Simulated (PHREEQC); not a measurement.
Part of a PHREEQC output (ion-association model, phreeqc.dat) (species under 1e-09 mol/kgw left out):

```
Initial solution 1.

-----------------------------Solution composition------------------------------

	Elements           Molality       Moles

	B                 3.018e-06   3.018e-06
	Ca                1.116e-03   1.116e-03
	Cl                3.238e-04   3.238e-04  Charge balance
	Cu(2)             5.780e-06   5.780e-06
	K                 2.790e-05   2.790e-05
	Mg                9.921e-05   9.921e-05
	Na                4.336e-03   4.336e-03
	Pb                7.439e-06   7.439e-06
	S(6)              5.688e-03   5.688e-03

----------------------------Description of solution----------------------------

                                       pH  =   2.460
                                       pe  =   9.100
    Specific Conductance (µS/cm,  25°C)  = 2186
                        Density (g/cm³)  =   0.99766
                               Volume (L)  =   1.00306
                        Activity of water  =   1.000
                 Ionic strength (mol/kgw)  =   1.531e-02
                       Mass of water (kg)  =   1.000e+00
                 Total alkalinity (eq/kg)  =  -4.879e-03
                       Temperature (°C)  =  25.00
                  Electrical balance (eq)  =   6.316e-15
 Percent error, 100*(Cat-|An|)/(Cat+|An|)  =   0.00
                               Iterations  =   5
                                  Total H  = 1.110173e+02
                                  Total O  = 5.552898e+01

----------------------------Distribution of species----------------------------

                                               Log       Log       Log    mole V
   Species          Molality    Activity  Molality  Activity     Gamma  cm³/mol

   H+              3.857e-03   3.467e-03    -2.414    -2.460    -0.046      0.00
   H2O             5.551e+01   9.997e-01     1.744    -0.000     0.000     18.07
B             3.018e-06
   H3BO3           3.018e-06   3.029e-06    -5.520    -5.519     0.002     39.23
Ca            1.116e-03
   Ca+2            8.583e-04   5.326e-04    -3.066    -3.274    -0.207    -17.86
   CaSO4           2.514e-04   2.523e-04    -3.600    -3.598     0.002      7.50
   CaHSO4+         6.508e-06   5.749e-06    -5.187    -5.240    -0.054     (0)
Cl            3.238e-04
   Cl-             3.238e-04   2.855e-04    -3.490    -3.544    -0.055     18.16
   PbCl+           3.008e-08   2.657e-08    -7.522    -7.576    -0.054      8.02
   CuCl+           2.353e-09   2.077e-09    -8.628    -8.683    -0.054      0.72
Cu(2)         5.780e-06
   Cu+2            4.313e-06   2.703e-06    -5.365    -5.568    -0.203    -26.34
   CuSO4           1.465e-06   1.470e-06    -5.834    -5.833     0.002     13.09
   CuCl+           2.353e-09   2.077e-09    -8.628    -8.683    -0.054      0.72
K             2.790e-05
   K+              2.739e-05   2.413e-05    -4.562    -4.617    -0.055      9.09
   KSO4-           5.087e-07   4.516e-07    -6.293    -6.345    -0.052     34.19
Mg            9.921e-05
   Mg+2            7.139e-05   4.471e-05    -4.146    -4.350    -0.203    -21.55
   MgSO4           2.782e-05   2.792e-05    -4.556    -4.554     0.002      5.84
Na            4.336e-03
   Na+             4.279e-03   3.788e-03    -2.369    -2.422    -0.053     -1.35
   NaSO4-          5.697e-05   5.057e-05    -4.244    -4.296    -0.052     14.54
Pb            7.439e-06
   Pb+2            3.838e-06   2.338e-06    -5.416    -5.631    -0.215    -15.26
   PbSO4           3.490e-06   3.502e-06    -5.457    -5.456     0.002     (0)
   Pb(SO4)2-2      8.036e-08   4.896e-08    -7.095    -7.310    -0.215     (0)
   PbCl+           3.008e-08   2.657e-08    -7.522    -7.576    -0.054      8.02
S(6)          5.688e-03
   SO4-2           4.324e-03   2.664e-03    -2.364    -2.575    -0.210     14.86
   HSO4-           1.016e-03   8.979e-04    -2.993    -3.047    -0.054     40.36
   CaSO4           2.514e-04   2.523e-04    -3.600    -3.598     0.002      7.50
   NaSO4-          5.697e-05   5.057e-05    -4.244    -4.296    -0.052     14.54
   MgSO4           2.782e-05   2.792e-05    -4.556    -4.554     0.002      5.84
   CaHSO4+         6.508e-06   5.749e-06    -5.187    -5.240    -0.054     (0)
   PbSO4           3.490e-06   3.502e-06    -5.457    -5.456     0.002     (0)
   CuSO4           1.465e-06   1.470e-06    -5.834    -5.833     0.002     13.09
   KSO4-           5.087e-07   4.516e-07    -6.293    -6.345    -0.052     34.19
   Pb(SO4)2-2      8.036e-08   4.896e-08    -7.095    -7.310    -0.215     (0)

------------------------------Saturation indices-------------------------------

  Phase               SI** log IAP   log K(298 K,   1 atm)

  Anglesite        -0.42     -8.21   -7.79  PbSO4
  Gypsum           -1.27     -5.85   -4.58  CaSO4:2H2O
  H2(g)           -23.17    -26.27   -3.10  H2
  H2O(g)           -1.50     -0.00    1.50  H2O
  Halite           -7.54     -5.97    1.57  NaCl
  O2(g)           -36.95    -39.84   -2.89  O2
  Pb(OH)2          -8.86     -0.71    8.15  Pb(OH)2
  Sylvite          -9.06     -8.16    0.90  KCl

**For a gas, SI = log10(fugacity). Fugacity = pressure * phi / 1 atm.
  For ideal gases, phi = 1.
```

Question: What share of the Pb does its main species hold, and what mean charge does dissolved Pb carry?

Answer: Pb+2 holds 52 % of the Pb; over all its species the charge per Pb is 1.01.

Precipitation was switched off in this run. Complexes and solids missing from the database can't appear. Rows of some solids may be left out of the saturation table.
